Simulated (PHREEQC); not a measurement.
A made-up water analysis in mg/kgw, 25 °C, pH 5.98, pe 0:

| constituent | mg/kgw |
|---|---|
| Na | 4.67 |
| K | 2.19 |
| Ca | 6.64 |
| Mg | 3.83 |
| Cl | 10.2 |
| S(6) as SO4 | 23.2 |
| Alkalinity as HCO3 | 6.81 |
| N(-3) as NH4 | 0.00178 |
| Fe(2) | 0.0664 |
| Li | 0.00121 |
| Ba | 0.108 |
| Si as SiO2 | 0.676 |

Valence states are taken as typed.

Equilibrium calculation in PHREEQC: ion-association model, phreeqc.dat.

```
quantity                    before     after
------------------------  --------  --------
ionic strength (mol/kgw)   0.00142   0.00142
CO2 (mol/kgw)             0.000254   2.51e-5
SO4-2 (mol/kgw)           0.000230  0.000230
Mg+2 (mol/kgw)            0.000151  0.000151
HCO3- (mol/kgw)           0.000112  0.000111
MgSO4 (mol/kgw)            5.87e-6   5.87e-6
SI of Barite (BaSO4)         -0.08     -0.08
SI of Quartz (SiO2)          -0.97     -0.97
```

Q: What was changed between the two runs?
(A) temperature from 25 to 60 °C at the same typed pH
(B) N(-3) from 0.00178 to 0.00089 mg/kgw
(C) pH from 5.98 to 6.28 at the same alkalinity
(D) pH from 5.98 to 6.98 at the same alkalinity
(E) all concentrations times 4 at the same typed pH

A: D, pH from 5.98 to 6.98 at the same alkalinity

This is a speciation only: nothing precipitates in the calculation.
